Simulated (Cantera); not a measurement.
Predominance diagram of Li at 1625 K against the partial pressures of O₂ and H₂O (log10, bar). Standard-state values (1 bar) from the NASA 1993 polynomials, evaluated with Cantera. Candidates: Li(l), LiH(l), LiOH(l), Li₂O(s). Only these pure phases compete in this equilibrium. Not in the tables: the peroxide.

```
log p(H₂O) \ log p(O₂)
        columns: -24, -22.5, -21, -19.5, -18, -16.5, -15, -13.5, -12, -10.5, -9, -7.5, -6, -4.5, -3, -1.5, 0
      1  A A A A A A A A A A B B B B B B B
   -0.8  A A A A A A A C C C C C C C C C C
   -2.5  A A A A A C C C C C C C C C C C C
   -4.2  A A A C C C C C C C C C C C C C C
     -6  C C C C C C C C C C C C C C C C C
   -7.8  C C C C C C C C C C C C C C C C C
   -9.5  C C C C C C C C C C C C C C C C C
  -11.2  C C C C C C C C C C C C C C C C C
    -13  C C C C C C C C C C C C C C C C C
```

A: out of reach (another gas would pass 10 bar, or a non-metal would condense); B: LiOH(l); C: Li₂O(s).
